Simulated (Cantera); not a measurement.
What does this Cantera script print?

```python
import numpy as np
import cantera as ct

gas_names = [...]  # 87 gases of nasa_gas.yaml made of C, H, Si
cond_names = """
    C(gr) C6H6(L) C7H8(L) C8H18(L),n-octa Si(cr) Si(L) SiC(b)
""".split()


# ... load() reads the species with a 1 bar reference pressure and builds the phases ...
atoms = {
    'SiC': {'Si': 1, 'C': 1},
    'Si': {'Si': 1},
    'H2': {'H': 2},
}
top_T = {'C(gr)': 4500, 'SiC(b)': 3050}  # K; cautious upper limits of use, not melting points


# ... equilibrate(T, P, feed) seeds the gas with the atoms and calls Mixture.equilibrate('TP', solver="gibbs", rtol=1e-10, max_steps=50000) ...
results = []
feed = {'SiC': 1, 'Si': 0.009, 'H2': 1.5}  # mol
for P in [1, 10, 100, 1000, 10000, 100000, 1000000]:
    for T in [1723, 1823, 1923, 2023, 2123, 2223, 2323, 2423, 2523, 2623, 2723, 2823]:
        mix = equilibrate(T, P, feed)
        results.append((T, P, feed, dict(zip(mix.species_names, mix.species_moles))))

for T, P, feed, n in results:
    print(f"{T:7g} {P:10.4g}  " + (" + ".join(c for c in cond_names if n.get(c, 0) > 1e-12) or "gas only"))
```

It prints:

```
   1723          1  SiC(b)
   1823          1  C(gr) + SiC(b)
   1923          1  C(gr) + SiC(b)
   2023          1  C(gr)
   2123          1  C(gr)
   2223          1  C(gr)
   2323          1  C(gr)
   2423          1  C(gr)
   2523          1  gas only
   2623          1  gas only
   2723          1  gas only
   2823          1  gas only
   1723         10  SiC(b)
   1823         10  SiC(b)
   1923         10  C(gr) + SiC(b)
   2023         10  C(gr) + SiC(b)
   2123         10  C(gr) + SiC(b)
   2223         10  C(gr)
   2323         10  C(gr)
   2423         10  C(gr)
   2523         10  C(gr)
   2623         10  C(gr)
   2723         10  gas only
   2823         10  gas only
   1723        100  Si(L) + SiC(b)
   1823        100  Si(L) + SiC(b)
   1923        100  SiC(b)
   2023        100  SiC(b)
   2123        100  C(gr) + SiC(b)
   2223        100  C(gr) + SiC(b)
   2323        100  C(gr) + SiC(b)
   2423        100  C(gr)
   2523        100  C(gr)
   2623        100  C(gr)
   2723        100  C(gr)
   2823        100  gas only
   1723       1000  Si(L) + SiC(b)
   1823       1000  Si(L) + SiC(b)
   1923       1000  Si(L) + SiC(b)
   2023       1000  SiC(b)
   2123       1000  SiC(b)
   2223       1000  SiC(b)
   2323       1000  C(gr) + SiC(b)
   2423       1000  C(gr) + SiC(b)
   2523       1000  C(gr) + SiC(b)
   2623       1000  C(gr)
   2723       1000  C(gr)
   2823       1000  C(gr)
   1723      1e+04  Si(L) + SiC(b)
   1823      1e+04  Si(L) + SiC(b)
   1923      1e+04  Si(L) + SiC(b)
   2023      1e+04  Si(L) + SiC(b)
   2123      1e+04  Si(L) + SiC(b)
   2223      1e+04  SiC(b)
   2323      1e+04  SiC(b)
   2423      1e+04  SiC(b)
   2523      1e+04  SiC(b)
   2623      1e+04  SiC(b)
   2723      1e+04  C(gr) + SiC(b)
   2823      1e+04  C(gr)
   1723      1e+05  Si(L) + SiC(b)
   1823      1e+05  Si(L) + SiC(b)
   1923      1e+05  Si(L) + SiC(b)
   2023      1e+05  Si(L) + SiC(b)
   2123      1e+05  Si(L) + SiC(b)
   2223      1e+05  Si(L) + SiC(b)
   2323      1e+05  Si(L) + SiC(b)
   2423      1e+05  Si(L) + SiC(b)
   2523      1e+05  SiC(b)
   2623      1e+05  SiC(b)
   2723      1e+05  SiC(b)
   2823      1e+05  SiC(b)
   1723      1e+06  Si(L) + SiC(b)
   1823      1e+06  Si(L) + SiC(b)
   1923      1e+06  Si(L) + SiC(b)
   2023      1e+06  Si(L) + SiC(b)
   2123      1e+06  Si(L) + SiC(b)
   2223      1e+06  Si(L) + SiC(b)
   2323      1e+06  Si(L) + SiC(b)
   2423      1e+06  Si(L) + SiC(b)
   2523      1e+06  Si(L) + SiC(b)
   2623      1e+06  Si(L) + SiC(b)
   2723      1e+06  Si(L) + SiC(b)
   2823      1e+06  Si(L) + SiC(b)
```

Equilibrium computed with Cantera from the NASA thermochemical tables; the gas is ideal and each condensed phase is pure. Mutual solubility and eutectic melting of coexisting phases are not modelled.
